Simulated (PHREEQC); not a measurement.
**Brine: an equilibrium model**

Dissolve 0.54 mol MgSO4, 0.073 mol Na2SO4 and 5.5e-05 mol H4SiO4 per kg of water at 20 °C. Closed to the air; pH follows from the charge balance.

Computed with PHREEQC (Pitzer model, pitzer.dat).

Task: Give the saturation index SI = log(IAP/K) of SiO2(a) (SiO2), Epsomite (MgSO4:7H2O), Hexahydrite (MgSO4:6H2O), Kieserite (MgSO4:H2O), Brucite (Mg(OH)2), Mirabilite (Na2SO4:10H2O), Thenardite (Na2SO4), before anything precipitates. Which could form?

Result: SiO2(a) -1.47; Epsomite -0.93; Hexahydrite -1.25; Kieserite -2.60; Brucite -5.16; Mirabilite -2.29; Thenardite -3.42. All of them are undersaturated. (pH 6.70.)

In brines, pH and single-ion activities rest on the MacInnes convention.
